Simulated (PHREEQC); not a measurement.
PHREEQC input (ion-association model, phreeqc.dat):

```
SOLUTION 1
  temp 20
  units mol/kgw
  pH 7 charge
  S(-2) 0.003
  Na 0.00621
  Cl 0.00021
END
```

Output (species under 1e-08 mol/kgw left out):

```
Initial solution 1.

-----------------------------Solution composition------------------------------

	Elements           Molality       Moles

	Cl                2.100e-04   2.100e-04
	Na                6.210e-03   6.210e-03
	S(-2)             3.000e-03   3.000e-03

----------------------------Description of solution----------------------------

                                       pH  =  11.587      Charge balance
                                       pe  =   4.000
    Specific Conductance (µS/cm,  20°C)  = 919
                        Density (g/cm³)  =   0.99846
                               Volume (L)  =   1.00184
                        Activity of water  =   1.000
                 Ionic strength (mol/kgw)  =   6.331e-03
                       Mass of water (kg)  =   1.000e+00
                 Total alkalinity (eq/kg)  =   6.000e-03
                       Temperature (°C)  =  20.00
                  Electrical balance (eq)  =  -2.242e-12
 Percent error, 100*(Cat-|An|)/(Cat+|An|)  =  -0.00
                               Iterations  =   8
                                  Total H  = 1.110182e+02
                                  Total O  = 5.550910e+01

----------------------------Distribution of species----------------------------

                                               Log       Log       Log    mole V
   Species          Molality    Activity  Molality  Activity     Gamma  cm³/mol

   OH-             2.879e-03   2.645e-03    -2.541    -2.578    -0.037     -4.28
   H2O             5.551e+01   9.998e-01     1.744    -0.000     0.000     18.05
Cl            2.100e-04
   Cl-             2.100e-04   1.930e-04    -3.678    -3.714    -0.037     17.95
Na            6.210e-03
   Na+             6.210e-03   5.718e-03    -2.207    -2.243    -0.036     -1.69
S(-2)         3.000e-03
   HS-             2.879e-03   2.645e-03    -2.541    -2.578    -0.037     20.39
   S-2             1.209e-04   8.713e-05    -3.917    -4.060    -0.142     (0)
   H2S             6.992e-08   7.003e-08    -7.155    -7.155     0.001     37.14

------------------------------Saturation indices-------------------------------

  Phase               SI** log IAP   log K(293 K,   1 atm)

  H2(g)           -31.21    -34.30   -3.09  H2
  H2O(g)           -1.63     -0.00    1.63  H2O
  H2S(g)           -6.16    -14.16   -8.00  H2S
  Halite           -7.52     -5.96    1.57  NaCl
  O2(g)           -22.56    -25.42   -2.85  O2
  Sulfur           19.02     24.02    5.00  S

**For a gas, SI = log10(fugacity). Fugacity = pressure * phi / 1 atm.
  For ideal gases, phi = 1.
```

No solid was allowed to form. Complexes and solids missing from the database can't appear. Rows of some solids may be left out of the saturation table. The pe isn't typed and stays at its default of 4, so the indices of metals, sulfur and redox gases mean little.
